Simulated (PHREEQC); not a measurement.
Part of a PHREEQC output (ion-association model, wateq4f.dat) (species under 1e-09 mol/kgw left out):

```
Initial solution 1.

-----------------------------Solution composition------------------------------

	Elements           Molality       Moles

	Cl                3.500e-02   3.500e-02
	Li                3.500e-02   3.500e-02
	Mn(2)             7.100e-05   7.100e-05
	S(6)              8.007e-02   8.007e-02

----------------------------Description of solution----------------------------

                                       pH  =   1.103      Charge balance
                                       pe  =   4.000
                        Activity of water  =   0.996
                 Ionic strength (mol/kgw)  =   1.488e-01
                       Mass of water (kg)  =   1.000e+00
                 Total alkalinity (eq/kg)  =  -1.600e-01
                       Temperature (°C)  =  30.00
                  Electrical balance (eq)  =  -8.604e-16
 Percent error, 100*(Cat-|An|)/(Cat+|An|)  =  -0.00
                               Iterations  =   9
                                  Total H  = 1.111724e+02
                                  Total O  = 5.582650e+01

----------------------------Distribution of species----------------------------

                                               Log       Log       Log    mole V
   Species          Molality    Activity  Molality  Activity     Gamma  cm³/mol

   H+              9.764e-02   7.889e-02    -1.010    -1.103    -0.093      0.00
   H2O             5.551e+01   9.958e-01     1.744    -0.002     0.000     18.09
Cl            3.500e-02
   Cl-             3.500e-02   2.564e-02    -1.456    -1.591    -0.135     (0)
   MnCl+           2.459e-06   1.860e-06    -5.609    -5.731    -0.121     (0)
   MnCl2           2.011e-08   2.081e-08    -7.697    -7.682     0.015     (0)
Li            3.500e-02
   Li+             3.417e-02   2.637e-02    -1.466    -1.579    -0.113     (0)
   LiSO4-          8.278e-04   6.259e-04    -3.082    -3.203    -0.121     (0)
Mn(2)         7.100e-05
   Mn+2            5.024e-05   1.780e-05    -4.299    -4.749    -0.451     (0)
   MnSO4           1.828e-05   1.891e-05    -4.738    -4.723     0.015     (0)
   MnCl+           2.459e-06   1.860e-06    -5.609    -5.731    -0.121     (0)
   MnCl2           2.011e-08   2.081e-08    -7.697    -7.682     0.015     (0)
S(6)          8.007e-02
   HSO4-           6.236e-02   4.662e-02    -1.205    -1.331    -0.126     (0)
   SO4-2           1.687e-02   5.439e-03    -1.773    -2.265    -0.491     (0)
   LiSO4-          8.278e-04   6.259e-04    -3.082    -3.203    -0.121     (0)
   MnSO4           1.828e-05   1.891e-05    -4.738    -4.723     0.015     (0)

------------------------------Saturation indices-------------------------------

  Phase               SI** log IAP   log K(303 K,   1 atm)

  Birnessite      -35.94      7.66   43.60  MnO2
  H2(g)           -10.21    -13.38   -3.17  H2
  H2O(g)           -1.38     -0.00    1.38  H2O
  Hausmannite     -57.25      2.57   59.81  Mn3O4
  Manganite       -22.78      2.56   25.34  MnOOH
  MnCl2:4H2O      -10.86     -7.94    2.92  MnCl2:4H2O
  MnSO4            -9.50     -7.01    2.48  MnSO4
  Nsutite         -34.91      7.66   42.56  MnO2
  O2(g)           -61.12    -64.04   -2.93  O2
  Pyrochroite     -17.75     -2.55   15.20  Mn(OH)2
  Pyrolusite      -32.93      7.66   40.59  MnO2

**For a gas, SI = log10(fugacity). Fugacity = pressure * phi / 1 atm.
  For ideal gases, phi = 1.
```

Question: What share of the Li does its main species hold, and what mean charge does dissolved Li carry?

Answer: Li+ holds 98 % of the Li; over all its species the charge per Li is 0.95.

No solid was allowed to form. Species that the database lacks are ignored. Rows of some solids may be left out of the saturation table. The pe isn't typed and stays at its default of 4, so the indices of metals, sulfur and redox gases mean little.
